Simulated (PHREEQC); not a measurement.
Part of a PHREEQC output (ion-association model, phreeqc.dat) (species under 1e-09 mol/kgw left out):

```
Initial solution 1.

-----------------------------Solution composition------------------------------

	Elements           Molality       Moles

	Ca                3.800e-04   3.800e-04
	F                 1.280e-03   1.280e-03
	Na                1.786e-01   1.786e-01
	P                 8.900e-02   8.900e-02
	S(6)              3.800e-04   3.800e-04

----------------------------Description of solution----------------------------

                                       pH  =   8.715      Charge balance
                                       pe  =   4.000
    Specific Conductance (µS/cm,  20°C)  = 10377
                        Density (g/cm³)  =   1.01000
                               Volume (L)  =   1.00270
                        Activity of water  =   0.996
                 Ionic strength (mol/kgw)  =   2.519e-01
                       Mass of water (kg)  =   1.000e+00
                 Total alkalinity (eq/kg)  =   8.836e-02
                       Temperature (°C)  =  20.00
                  Electrical balance (eq)  =  -4.685e-14
 Percent error, 100*(Cat-|An|)/(Cat+|An|)  =  -0.00
                               Iterations  =  10
                                  Total H  = 1.111021e+02
                                  Total O  = 5.586374e+01

----------------------------Distribution of species----------------------------

                                               Log       Log       Log    mole V
   Species          Molality    Activity  Molality  Activity     Gamma  cm³/mol

   OH-             5.128e-06   3.538e-06    -5.290    -5.451    -0.161     -3.63
   H+              2.438e-09   1.926e-09    -8.613    -8.715    -0.102      0.00
   H2O             5.551e+01   9.956e-01     1.744    -0.002     0.000     18.05
Ca            3.800e-04
   CaPO4-          2.091e-04   1.534e-04    -3.680    -3.814    -0.134     (0)
   CaHPO4          1.297e-04   1.375e-04    -3.887    -3.862     0.025     (0)
   Ca+2            4.070e-05   1.241e-05    -4.390    -4.906    -0.516    -17.24
   CaH2PO4+        2.783e-07   2.042e-07    -6.556    -6.690    -0.134     (0)
   CaSO4           1.682e-07   1.783e-07    -6.774    -6.749     0.025      7.30
   CaOH+           1.439e-09   1.065e-09    -8.842    -8.973    -0.131     (0)
F             1.280e-03
   F-              1.222e-03   8.433e-04    -2.913    -3.074    -0.161     -0.96
   NaF             5.790e-05   6.136e-05    -4.237    -4.212     0.025      7.06
   HF              2.103e-09   2.228e-09    -8.677    -8.652     0.025     12.26
Na            1.786e-01
   Na+             1.710e-01   1.264e-01    -0.767    -0.898    -0.131     -1.13
   NaHPO4-         7.462e-03   5.476e-03    -2.127    -2.262    -0.134     50.41
   NaSO4-          7.014e-05   5.147e-05    -4.154    -4.288    -0.134     18.14
   NaF             5.790e-05   6.136e-05    -4.237    -4.212     0.025      7.06
P             8.900e-02
   HPO4-2          8.012e-02   2.221e-02    -1.096    -1.653    -0.557      8.55
   NaHPO4-         7.462e-03   5.476e-03    -2.127    -2.262    -0.134     50.41
   H2PO4-          9.661e-04   7.089e-04    -3.015    -3.149    -0.134     34.01
   CaPO4-          2.091e-04   1.534e-04    -3.680    -3.814    -0.134     (0)
   CaHPO4          1.297e-04   1.375e-04    -3.887    -3.862     0.025     (0)
   PO4-3           1.122e-04   4.696e-06    -3.950    -5.328    -1.378    -19.23
   CaH2PO4+        2.783e-07   2.042e-07    -6.556    -6.690    -0.134     (0)
S(6)          3.800e-04
   SO4-2           3.097e-04   8.388e-05    -3.509    -4.076    -0.567     15.49
   NaSO4-          7.014e-05   5.147e-05    -4.154    -4.288    -0.134     18.14
   CaSO4           1.682e-07   1.783e-07    -6.774    -6.749     0.025      7.30

------------------------------Saturation indices-------------------------------

  Phase               SI** log IAP   log K(293 K,   1 atm)

  Fluorite         -0.39    -11.05  -10.66  CaF2
  Gypsum           -4.41     -8.99   -4.58  CaSO4:2H2O
  H2(g)           -25.47    -28.56   -3.09  H2
  H2O(g)           -1.64     -0.00    1.63  H2O
  Hydroxyapatite    8.34      5.37   -2.97  Ca5(PO4)3OH
  O2(g)           -34.05    -36.91   -2.85  O2

**For a gas, SI = log10(fugacity). Fugacity = pressure * phi / 1 atm.
  For ideal gases, phi = 1.
```

Q: What share of the P does its main species hold, and what mean charge does dissolved P carry?

A: HPO4-2 holds 90 % of the P; over all its species the charge per P is -1.90.

No solid was allowed to form. The solution is supersaturated, for example in Hydroxyapatite, so a real one may precipitate; this is no full list. Rows of some solids may be left out of the saturation table. The pe isn't typed and stays at its default of 4, so the indices of metals, sulfur and redox gases mean little. The printed conductance leaves out ions that have no diffusion coefficient in the database.
